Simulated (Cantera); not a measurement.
Cantera with NASA thermochemical tables; ideal gases at 1 bar, condensed phases pure. Values are per mole of reaction as written; species without (g) are pure solids or liquids, kept so even where they would boil at 1 bar.

4 SO3(g) + 2 Fe ⇌ Fe2(SO4)3 + S, with ΔH° = -1000.0 kJ and ΔS° = -741.9 J/K at 300 K.

Problem. How far is the shortcut ΔG° ≈ ΔH°(300 K) − T·ΔS°(300 K) from the full temperature-dependent value at 548, 598, 648, 698, 748, 798, 848, 898 K?

Solution. 
```csv
T (K),shortcut (kJ),full (kJ),difference (kJ),difference in log10 K,condensed phases
548,-593.4,-598.2,4.8,-0.45,"Fe(α), Fe2(SO4)3(s), S(l)"
598,-556.3,-563.1,6.8,-0.59,"Fe(α), Fe2(SO4)3(s), S(l)"
648,-519.2,-528.3,9.1,-0.73,"Fe(α), Fe2(SO4)3(s), S(l)"
698,-482.1,-493.8,11.6,-0.87,"Fe(α), Fe2(SO4)3(s), S(l)"
748,-445.0,-459.4,14.4,-1.01,"Fe(α), Fe2(SO4)3(s), S(l)"
798,-407.9,-425.3,17.4,-1.14,"Fe(α), Fe2(SO4)3(s), S(l)"
848,-370.8,-391.4,20.6,-1.27,"Fe(α), Fe2(SO4)3(s), S(l)"
898,-333.7,-357.6,23.9,-1.39,"Fe(α), Fe2(SO4)3(s), S(l)"
```
The shortcut ignores heat capacities and the phase changes listed.
